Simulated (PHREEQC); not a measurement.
**Hard or scaling water**

Dissolve 120 mmol/kgw SrCl2 and 0.39 mmol/kgw Na2SO4 at 7.1 °C. Closed to the air; pH follows from the charge balance.

All values are PHREEQC results (ion-association model, phreeqc.dat), not measurements.

| Quantity | Value |
|---|---|
| ionic strength | 0.360 mol/kgw |
| activity of water | 0.994 |
| specific conductance | 13600 µS/cm |
| density | 1.017 g/cm³ |

| species | molality | activity | log γ |
|---|---|---|---|
| Cl- | 0.240 | 0.163 | -0.168 |
| Sr+2 | 0.120 | 0.0343 | -0.543 |
| Na+ | 0.000780 | 0.000570 | -0.136 |
| SrSO4 | 0.000212 | 0.000230 | 0.036 |
| SO4-2 | 0.000178 | 4.31e-5 | -0.616 |
| NaSO4- | 1.52e-7 | 1.09e-7 | -0.145 |
| H+ | 8.65e-8 | 6.75e-8 | -0.108 |
| OH- | 5.01e-8 | 3.34e-8 | -0.177 |
| SrOH+ | 3.66e-8 | 2.59e-8 | -0.150 |

This is a speciation only: nothing precipitates in the calculation. Examples of supersaturated solids here: Celestite. Others may be too. Constants without temperature data keep their 25 °C values here.
